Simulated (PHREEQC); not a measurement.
PHREEQC input (ion-association model, wateq4f.dat):

```
SOLUTION 1
  temp 25
  units mol/kgw
  pH 7 charge
  N(5) 0.0036
  Pb 0.0018
  Cl 0.15
  Cu(2) 0.02
  Na 0.11
END
```

Output (species under 1e-12 mol/kgw left out):

```
Initial solution 1.

-----------------------------Solution composition------------------------------

	Elements           Molality       Moles

	Cl                1.500e-01   1.500e-01
	Cu(2)             2.000e-02   2.000e-02
	N(5)              3.600e-03   3.600e-03
	Na                1.100e-01   1.100e-01
	Pb                1.800e-03   1.800e-03

----------------------------Description of solution----------------------------

                                       pH  =   4.673      Charge balance
                                       pe  =   4.000
                        Activity of water  =   0.995
                 Ionic strength (mol/kgw)  =   1.678e-01
                       Mass of water (kg)  =   1.000e+00
                 Total alkalinity (eq/kg)  =   1.823e-16
                       Temperature (°C)  =  25.00
                  Electrical balance (eq)  =   4.031e-16
 Percent error, 100*(Cat-|An|)/(Cat+|An|)  =   0.00
                               Iterations  =   9
                                  Total H  = 1.110125e+02
                                  Total O  = 5.551704e+01

----------------------------Distribution of species----------------------------

                                               Log       Log       Log    mole V
   Species          Molality    Activity  Molality  Activity     Gamma  cm³/mol

   H+              2.638e-05   2.122e-05    -4.579    -4.673    -0.094      0.00
   OH-             6.511e-10   4.695e-10    -9.186    -9.328    -0.142     (0)
   H2O             5.551e+01   9.952e-01     1.744    -0.002     0.000     18.07
Cl            1.500e-01
   Cl-             1.461e-01   1.059e-01    -0.835    -0.975    -0.140     (0)
   CuCl+           2.356e-03   1.723e-03    -2.628    -2.764    -0.136     (0)
   PbCl+           1.059e-03   7.987e-04    -2.975    -3.098    -0.123     (0)
   PbCl2           1.290e-04   1.341e-04    -3.889    -3.873     0.017     (0)
   CuCl2           9.433e-05   9.804e-05    -4.025    -4.009     0.017     (0)
   PbCl3-          1.497e-05   1.129e-05    -4.825    -4.947    -0.123     (0)
   PbCl4-2         1.769e-06   5.724e-07    -5.752    -6.242    -0.490     (0)
   CuCl3-          5.039e-08   3.686e-08    -7.298    -7.433    -0.136     (0)
   CuCl4-2         6.183e-11   1.957e-11   -10.209   -10.708    -0.500     (0)
Cu(2)         2.000e-02
   Cu+2            1.752e-02   6.043e-03    -1.756    -2.219    -0.462     (0)
   CuCl+           2.356e-03   1.723e-03    -2.628    -2.764    -0.136     (0)
   CuCl2           9.433e-05   9.804e-05    -4.025    -4.009     0.017     (0)
   Cu2(OH)2+2      1.086e-05   3.514e-06    -4.964    -5.454    -0.490     (0)
   CuOH+           3.875e-06   2.834e-06    -5.412    -5.548    -0.136     (0)
   Cu(OH)2         2.672e-07   2.777e-07    -6.573    -6.556     0.017     (0)
   CuCl3-          5.039e-08   3.686e-08    -7.298    -7.433    -0.136     (0)
   CuCl4-2         6.183e-11   1.957e-11   -10.209   -10.708    -0.500     (0)
N(5)          3.600e-03
   NO3-            3.591e-03   2.549e-03    -2.445    -2.594    -0.149     (0)
   PbNO3+          9.466e-06   7.139e-06    -5.024    -5.146    -0.123     (0)
Na            1.100e-01
   Na+             1.100e-01   8.282e-02    -0.959    -1.082    -0.123     (0)
Pb            1.800e-03
   PbCl+           1.059e-03   7.987e-04    -2.975    -3.098    -0.123     (0)
   Pb+2            5.854e-04   1.894e-04    -3.233    -3.723    -0.490     (0)
   PbCl2           1.290e-04   1.341e-04    -3.889    -3.873     0.017     (0)
   PbCl3-          1.497e-05   1.129e-05    -4.825    -4.947    -0.123     (0)
   PbNO3+          9.466e-06   7.139e-06    -5.024    -5.146    -0.123     (0)
   PbCl4-2         1.769e-06   5.724e-07    -5.752    -6.242    -0.490     (0)
   PbOH+           2.296e-07   1.732e-07    -6.639    -6.762    -0.123     (0)
   Pb2OH+3         9.303e-09   7.341e-10    -8.031    -9.134    -1.103     (0)
   Pb(OH)2         3.040e-12   3.160e-12   -11.517   -11.500     0.017     (0)

------------------------------Saturation indices-------------------------------

  Phase               SI** log IAP   log K(298 K,   1 atm)

  Atacamite         1.26      8.60    7.34  Cu2(OH)3Cl
  Cotunnite        -0.90     -5.67   -4.77  PbCl2
  Cu(OH)2          -1.52      7.12    8.64  Cu(OH)2
  Cu2(OH)3NO3      -2.26      6.98    9.24  Cu2(OH)3NO3
  H2(g)           -17.35    -20.50   -3.15  H2
  H2O(g)           -1.51     -0.00    1.51  H2O
  Halite           -3.64     -2.06    1.58  NaCl
  Litharge         -7.10      5.62   12.72  PbO
  Massicot         -7.29      5.62   12.91  PbO
  Melanothallite   -7.90     -4.17    3.73  CuCl2
  Minium          -39.48     34.21   73.69  Pb3O4
  O2(g)           -48.50    -51.39   -2.89  O2
  Pb(OH)2          -2.53      5.62    8.15  Pb(OH)2
  Pb2O(OH)2       -14.96     11.24   26.20  PbO:Pb(OH)2
  Pb2O3           -32.45     28.59   61.04  Pb2O3
  PbMetal         -15.99    -11.72    4.27  Pb
  PbO:0.3H2O       -7.36      5.62   12.98  PbO:0.33H2O
  Plattnerite     -26.33     22.97   49.30  PbO2
  Tenorite         -0.49      7.13    7.62  CuO

**For a gas, SI = log10(fugacity). Fugacity = pressure * phi / 1 atm.
  For ideal gases, phi = 1.
```

This is a speciation only: nothing precipitates in the calculation. Saturation is exceeded, for instance for Atacamite; the values hold only as long as no solid forms. Rows of some solids may be left out of the saturation table. The pe isn't typed and stays at its default of 4, so the indices of metals, sulfur and redox gases mean little.
